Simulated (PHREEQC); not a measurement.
Predominance of Ag at 40 °C: total Ag 1e-06 mol/kgw, in an inert sodium salt; pH is set by adding NaOH or an inert acid, and the ionic strength runs from 0.0010 to 0.45 mol/kgw over the map. No CO2 enters from the air. The second axis is pe, inside the stability field of water, with full redox equilibrium. The run lets Ag2O, AgMetal precipitate or redissolve, and no other solid.  Each point names the form that holds most of the Ag.

Equilibrium calculation in PHREEQC: ion-association model, wateq4f.dat.

Which form predominates at each of these points? (1) pH 3, pe 15 (Eh 0.93 V); (2) pH 1, pe 14 (Eh 0.87 V); (3) pH 12, pe -9 (Eh -0.56 V); (4) pH 11, pe -8 (Eh -0.50 V).

(1) Ag+; (2) Ag+; (3) AgMetal (solid); (4) AgMetal (solid).

Phases and species missing from the database can't appear, and slow reactions may keep a real system off this map. Away from 25 °C the constants follow the database's enthalpies or fits; those with neither stay at their 25 °C values.
